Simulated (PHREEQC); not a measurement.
**Acid mine or pickling water: an equilibrium model**

A made-up water analysis in mmol/kgw, 35 °C, pH 3.74, pe 10.9:

| constituent | mmol/kgw |
|---|---|
| Na | 6.1 |
| K | 0.192 |
| Ca | 2.27 |
| Mg | 0.304 |
| Cl | 1.75 |
| S(6) | 5.04 |
| Sr | 0.15 |
| Pb | 0.126 |
| B | 0.051 |
| Ba | 0.0145 |

Na is adjusted to close the charge balance.
Valence states are taken as typed.

All values are PHREEQC results (ion-association model, phreeqc.dat), not measurements.

Each row changes one thing in this solution. No solid was allowed to form.

| case | ionic strength (mol/kgw) | SO4-2 (mol/kgw) | Ca+2 (mol/kgw) | Mg+2 (mol/kgw) | Sr+2 (mol/kgw) | Pb+2 (mol/kgw) | SI of Celestite (SrSO4) | SI of Anglesite (PbSO4) |
|---|---|---|---|---|---|---|---|---|
| as made | 0.0166 | 0.00419 | 0.00176 | 0.000208 | 0.000113 | 6.61e-5 | -0.05 | +0.73 |
| all concentrations times 2 at the same typed pH | 0.0316 | 0.00793 | 0.00322 | … | 0.000204 | 0.000109 | … | … |
| temperature from 35 to 15 °C at the same typed pH | 0.0170 | 0.00429 | 0.00180 | 0.000236 | 0.000118 | 6.53e-5 | … | … |

Question: Fill in the missing entries.

Answer: 
- all concentrations times 2 at the same typed pH, Mg+2 (mol/kgw): 0.000368
- all concentrations times 2 at the same typed pH, SI of Celestite (SrSO4): +0.36
- all concentrations times 2 at the same typed pH, SI of Anglesite (PbSO4): +1.10
- temperature from 35 to 15 °C at the same typed pH, SI of Celestite (SrSO4): -0.12
- temperature from 35 to 15 °C at the same typed pH, SI of Anglesite (PbSO4): +0.85

Some of these states are supersaturated (in Barite, Anglesite, for instance).
